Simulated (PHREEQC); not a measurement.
PHREEQC input (Pitzer model, pitzer.dat):

```
SOLUTION 1
  temp 25
  units mol/kgw
  pH 7 charge
  Cl 0.48
  Ba 0.24
END
```

Output (species under 1e-08 mol/kgw left out):

```
Initial solution 1.

-----------------------------Solution composition------------------------------

	Elements           Molality       Moles

	Ba                2.400e-01   2.400e-01
	Cl                4.800e-01   4.800e-01

----------------------------Description of solution----------------------------

                                       pH  =   6.932      Charge balance
                                       pe  =   4.000
    Specific Conductance (µS/cm,  25°C)  = 38377
                        Density (g/cm³)  =   1.04023
                               Volume (L)  =   1.00937
                        Activity of water  =   0.989
                 Ionic strength (mol/kgw)  =   7.200e-01
                       Mass of water (kg)  =   1.000e+00
                 Total alkalinity (eq/kg)  =   9.976e-16
                       Temperature (°C)  =  25.00
                  Electrical balance (eq)  =   1.169e-09
 Percent error, 100*(Cat-|An|)/(Cat+|An|)  =   0.00
                               Iterations  =   5
                         Gamma iterations  =   3
                      Osmotic coefficient  =   0.86416
                         Density of water  =   0.99704
                                  Total H  = 1.110124e+02
                                  Total O  = 5.550622e+01

----------------------------Distribution of species----------------------------

                                                    MacInnes  MacInnes
                                MacInnes       Log       Log       Log    mole V
   Species          Molality    Activity  Molality  Activity     Gamma  cm³/mol

   OH-             1.544e-07   8.552e-08    -6.811    -7.068    -0.257     -2.55
   H+              1.544e-07   1.170e-07    -6.811    -6.932    -0.120      0.00
   H2O             5.551e+01   9.889e-01     1.744    -0.005     0.000     18.07
Ba            2.400e-01
   Ba+2            2.400e-01   5.350e-02    -0.620    -1.272    -0.652    -10.93
Cl            4.800e-01
   Cl-             4.800e-01   2.998e-01    -0.319    -0.523    -0.204     18.81

------------------------------Saturation indices-------------------------------

  Phase               SI** log IAP   log K(298 K,   1 atm)

  H2O(g)           -1.51     -0.00    1.50  H2O

**For a gas, SI = log10(fugacity). Fugacity = pressure * phi / 1 atm.
  For ideal gases, phi = 1.
```

Precipitation was switched off in this run. Species that the database lacks are ignored. Rows of some solids may be left out of the saturation table. The pe isn't typed and stays at its default of 4, so the indices of metals, sulfur and redox gases mean little.
